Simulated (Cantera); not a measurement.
**Titanium nitride, carbide and oxide coatings: Ti + H₂ + N₂**

A closed system holds: 1 mol Ti, 230 mol H₂, 69 mol N₂, at 1573.15 K and 0.825 Torr.

Equilibrium computed with Cantera from the NASA thermochemical tables; the gas is ideal and each condensed phase is pure. Candidate condensed phases: Ti, TiN; 10 gas species. TiN: taken at fixed stoichiometry. Rates play no part.

```
Property                              Value
--------------------------------  ---------
x(H₂)                                 0.770
x(N₂)                                 0.229
x(H)                                0.00108
n(TiN(s))                          1.00 mol
gas amount                        298.7 mol
log10 activity of Ti(β) (absent)      -4.48
```
